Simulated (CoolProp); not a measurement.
The fluid at 293.15 K and 5.98 MPa is throttled through a valve to 1.9 MPa with no heat exchange. The same conditions are run with several fluids, on thermodynamics alone (safety and materials aside).

Model: reference Helmholtz-energy equation of state of each fluid (acetone: Lemmon 2006; n-perfluorohexane: Gao 2022; n-octane: Beckmüller 2019; R410A: Lemmon 2003; ethylbenzene: Zhou 2012), in CoolProp. Blends and air are pseudo-pure fits.

```csv
fluid,temperature change (K),final density (kg/m³)
acetone,+1.4,790
n-perfluorohexane,[?],1700
n-octane,[?],703
R410A,[?],[?]
ethylbenzene,+1.9,[?]
```

Question: Fill in the missing entries.

Answer: 
- n-perfluorohexane, temperature change (K): +1.2
- n-octane, temperature change (K): +1.8
- R410A, temperature change (K): -0.5
- R410A, final density (kg/m³): 1090
- ethylbenzene, final density (kg/m³): 867
